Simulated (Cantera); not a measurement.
An isothermal, constant-pressure homogeneous reactor starts with CH2O : O2 : N2 = 0.0096 : 0.037 : 1 (molar parts), equivalence ratio 0.26, at 1298 K and 1.00 bar.

Cantera simulation using GRI-Mech 3.0 (53 species, 325 reactions); the numbers are that mechanism's predictions, not measurements.

x: mole fraction; the columns are a selection and need not sum to one.

```
t (s)      x CH2O    x O2      x CO     x H2    x H2O2
--------  -------  ------  --------  -------  --------
7.00e-5   0.00916  0.0353   1.19e-5  3.68e-6   1.67e-6
0.000247  0.00896  0.0352  0.000209  6.41e-5   2.77e-5
0.000874  0.00203  0.0323   0.00696  0.00185  0.000132
0.00309    <1e-12  0.0273   0.00266  6.88e-5   2.09e-7
0.0109     <1e-12  0.0263  0.000321  8.05e-6   5.40e-8
0.0385     <1e-12  0.0262       ___      ___       ___
0.136      <1e-12  0.0262   1.59e-6  6.67e-8  9.64e-10
0.481      <1e-12  0.0262   5.96e-8  1.08e-8  1.81e-10
1.70       <1e-12  0.0262   9.51e-9  5.24e-9  8.85e-11
6.00       <1e-12  0.0262       ___      ___  8.02e-11
```

Question: Fill in the missing entries.

Answer: 
- 0.0385, x CO: 2.65e-5
- 0.0385, x H2: 7.08e-7
- 0.0385, x H2O2: 7.79e-9
- 6.00, x CO: 8.39e-9
- 6.00, x H2: 4.78e-9
